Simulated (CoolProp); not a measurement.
The fluid at 298.78 K and 0.292 MPa is compressed adiabatically to 0.618 MPa with isentropic efficiency 0.85. The same conditions are run with several fluids, on thermodynamics alone (safety and materials aside).

The numbers come from the reference Helmholtz-energy equation of state of each fluid (R143a: Lemmon and Jacobsen 2000; CH2F2 (R32): Tillner-Roth 1997; R152A: Outcalt 1996; R407C: Lemmon 2003; R1234ze(E): Thol 2016) in CoolProp. Blends and air are pseudo-pure fits.

Problem. Rank R143a, CH2F2 (R32), R152A, R407C, R1234ze(E) by work (kJ/kg), highest first.

Solution. CH2F2 (R32) (43.5), R152A (32.1), R143a (25.5), R407C (25.1), R1234ze(E) (18.0)

| fluid | final temperature (K) | final density (kg/m³) |
|---|---|---|
| R143a | 328.9 | 20.6 |
| CH2F2 (R32) | 351.5 | 11.5 |
| R152A | 333.8 | 16.2 |
| R407C | 331.9 | 20.7 |
| R1234ze(E) | 323.8 | 29.7 |
